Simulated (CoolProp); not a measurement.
R1234ze(E) at 298.15 K and 0.165 MPa is throttled through a valve to 0.0736 MPa with no heat exchange. Each further row changes one setting.

The numbers come from the reference Helmholtz-energy equation of state, Thol 2016 in CoolProp.

| case | temperature change (K) | final density (kg/m³) |
|---|---|---|
| as stated | (withheld) | 3.47 |
| outlet pressure 0.0221 MPa | -2.9 | (withheld) |
| outlet pressure 0.0957 MPa | -1.4 | (withheld) |

**Question.** What belongs in the gaps?

**Answer.** 
- as stated, temperature change (K): -1.9
- outlet pressure 0.0221 MPa, final density (kg/m³): 1.03
- outlet pressure 0.0957 MPa, final density (kg/m³): 4.53
